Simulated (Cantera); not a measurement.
A Cantera script and what it prints.

```python
import numpy as np
import cantera as ct

gas_names = [...]  # 118 gases of nasa_gas.yaml made of C, Cl, F, H
cond_names = """
    C(gr) C6H6(L) C7H8(L) C8H18(L),n-octa
""".split()


# ... load() reads the species with a 1 bar reference pressure and builds the phases ...
atoms = {
    'C2F6': {'C': 2, 'F': 6},
    'HCl': {'H': 1, 'CL': 1},
}
top_T = {'C(gr)': 4500}  # K; cautious upper limits of use, not melting points


# ... equilibrate(T, P, feed) seeds the gas with the atoms and calls Mixture.equilibrate('TP', solver="vcs", rtol=1e-11, max_steps=5000) ...
results = []
feed = {'C2F6': 1, 'HCl': 0.49}  # mol
T = 2275  # K
P = 1000  # Pa
mix = equilibrate(T, P, feed)
results.append((T, P, feed, dict(zip(mix.species_names, mix.species_moles))))
print(gas.report(threshold=1e-05))
for i in range(1, mix.n_phases):
    print(f"{mix.phase(i).name:16s} {mix.phase_moles(i):12.5e} mol")
```

Output:

```
       temperature   2275 K
          pressure   1000 Pa
           density   0.0022758 kg/m^3
  mean mol. weight   43.049 kg/kmol
   phase of matter   gas

                          1 kg             1 kmol
                     ---------------   ---------------
          enthalpy       -2.8655e+06       -1.2336e+08  J
   internal energy       -3.3049e+06       -1.4227e+08  J
           entropy              8067        3.4727e+05  J/K
    Gibbs function       -2.1218e+07        -9.134e+08  J
 heat capacity c_p            1140.4             49091  J/K
 heat capacity c_v            947.21             40776  J/K

                      mass frac. Y      mole frac. X     chem. pot. / RT
                     ---------------   ---------------   ---------------
             CCLF3        0.00017628        7.2648e-05           -98.353
                CF         0.0024712         0.0034306           -27.092
               CF2           0.37818           0.32555           -51.136
               CF3          0.018833          0.011749           -75.181
               CF4           0.32327           0.15813           -99.225
              C2F2        1.7569e-05        1.2195e-05           -54.184
                CL           0.11302           0.13724           -23.172
               CLF        0.00019489        0.00015408           -47.217
               CL2         8.939e-05        5.4275e-05           -46.345
                 F           0.09969           0.22589           -24.044
               HCL        0.00010766        0.00012713           -45.201
                HF          0.063936           0.13757           -46.073
     [ +106 minor]        2.0106e-05         1.541e-05

C(gr)             2.24479e-01 mol
```

Method: chemical equilibrium by Gibbs-energy minimisation in Cantera with the NASA 1993 tables (ideal gas, pure condensed phases). The feed counts by its element totals alone. Gases not in the tables: C2F6 and larger saturated fluorocarbons.
